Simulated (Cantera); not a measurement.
Standard-state values (1 bar) from the NASA 1993 polynomials, evaluated with Cantera. Values are per mole of reaction as written; species without (g) are pure solids or liquids, kept so even where they would boil at 1 bar. TiN: taken at fixed stoichiometry.

9 H(g) + 2 O₃(g) + 3 TiN = 3 NH₃(g) + 3 TiO₂

| T (K) | ΔH° (kJ) | ΔS° (J/K) | ΔG° (kJ) | log10 K | condensed phases |
|---|---|---|---|---|---|
| 300 | -4204.9 | -872.6 | -3943.1 | 686.54 | TiN(s), TiO₂(rutile) |
| 2098 | -4318.1 | -1016.6 | -2185.3 | 54.41 | TiN(s), TiO₂(rutile) |
| 2173 | -4119.0 | -923.1 | -2113.1 | 50.79 | TiN(s), TiO₂(l) |
| 2248 | -4118.9 | -923.0 | -2043.9 | 47.49 | TiN(s), TiO₂(l) |
| 2323 | -4119.1 | -923.1 | -1974.7 | 44.40 | TiN(s), TiO₂(l) |
| 2398 | … | … | … | … | TiN(s), TiO₂(l) |
| 2473 | … | … | … | … | TiN(s), TiO₂(l) |
| 2548 | -4121.6 | -924.2 | -1766.8 | 36.22 | TiN(s), TiO₂(l) |
| 2623 | … | … | … | … | TiN(s), TiO₂(l) |
| 2698 | -4124.7 | -925.3 | -1628.1 | 31.52 | TiN(s), TiO₂(l) |

**Question.** Fill in the missing entries.

**Answer.** 
- 2398, ΔH° (kJ): -4119.6
- 2398, ΔS° (J/K): -923.4
- 2398, ΔG° (kJ): -1905.4
- 2398, log10 K: 41.50
- 2473, ΔH° (kJ): -4120.5
- 2473, ΔS° (J/K): -923.7
- 2473, ΔG° (kJ): -1836.1
- 2473, log10 K: 38.78
- 2623, ΔH° (kJ): -4123.0
- 2623, ΔS° (J/K): -924.7
- 2623, ΔG° (kJ): -1697.5
- 2623, log10 K: 33.80
